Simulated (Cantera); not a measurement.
**Reactions in the system Cl-O-Ti**

Standard-state values (1 bar) from the NASA 1993 polynomials, evaluated with Cantera. Values are per mole of reaction as written; species without (g) are pure solids or liquids, kept so even where they would boil at 1 bar.

3 TiOCl2(g) + 2 TiCl3(g) → 3 TiCl4 + Ti2O3

```tsv
T (K)	ΔH° (kJ)	ΔS° (J/K)	ΔG° (kJ)	log10 K
350	-1209.3	-735.0	-952.1	142.08
375	-1205.1	-723.4	-933.8	130.07
400	-1200.8	-712.4	-915.9	119.60
425	-1196.5	-701.8	-898.2	110.39
450	-1192.0	-691.6	-880.8	102.24
475	-1186.3	-679.3	-863.6	94.97
500	-1181.9	-670.3	-846.8	88.46
525	-1177.6	-661.9	-830.1	82.59
550	-1173.2	-653.7	-813.7	77.27
```

4 TiCl2 + 3 O(g) → Ti2O3 + 2 TiCl4(g)

```tsv
T (K)	ΔH° (kJ)	ΔS° (J/K)	ΔG° (kJ)	log10 K
350	-1735.6	-53.8	-1716.7	256.20
375	-1736.8	-57.2	-1715.3	238.93
400	-1737.8	-59.9	-1713.9	223.80
425	-1738.8	-62.2	-1712.3	210.45
450	-1739.5	-63.9	-1710.8	198.58
475	-1739.0	-62.8	-1709.2	187.95
500	-1739.8	-64.5	-1707.6	178.38
525	-1740.6	-66.1	-1705.9	169.73
550	-1741.4	-67.6	-1704.3	161.85
```

5 TiO(g) + 8 Cl(g) → 2 TiCl4(g) + Ti3O5

| T (K) | ΔH° (kJ) | ΔS° (J/K) | ΔG° (kJ) | log10 K |
|---|---|---|---|---|
| 350 | -5227.0 | -1647.0 | -4650.6 | 694.05 |
| 375 | -5226.4 | -1645.1 | -4609.4 | 642.05 |
| 400 | -5225.6 | -1643.1 | -4568.3 | 596.55 |
| 425 | -5224.7 | -1640.9 | -4527.3 | 556.41 |
| 450 | -5223.7 | -1638.7 | -4486.3 | 520.75 |
| 475 | -5209.7 | -1607.5 | -4446.1 | 488.92 |
| 500 | -5208.9 | -1605.9 | -4405.9 | 460.27 |
| 525 | -5208.1 | -1604.3 | -4365.8 | 434.36 |
| 550 | -5207.2 | -1602.8 | -4325.7 | 410.81 |
